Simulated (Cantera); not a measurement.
A freely propagating, adiabatic, planar premixed flame of C₂H₆ : O₂ : N₂ = 1 : 2.92 : 7.58 (molar parts), equivalence ratio 1.2, unburnt at 498 K and 0.188 atm; mixture-averaged transport, grid criteria slope 0.08 and curve 0.16, no radiation.

Computed with Cantera and GRI-Mech 3.0 (53 species, 325 reactions). Burning velocities carry a grid error of a few per cent, more on coarse grids.

Q: Predict: laminar burning velocity; thermal thickness; peak x(HCN); peak x(CH₃); peak x(CH₂O).

A: 
```
Quantity                     Value
------------------------  --------
laminar burning velocity  178 cm/s
thermal thickness          1.03 mm
peak x(HCN)                1.65e-5
peak x(CH₃)                 0.0101
peak x(CH₂O)               0.00282
```
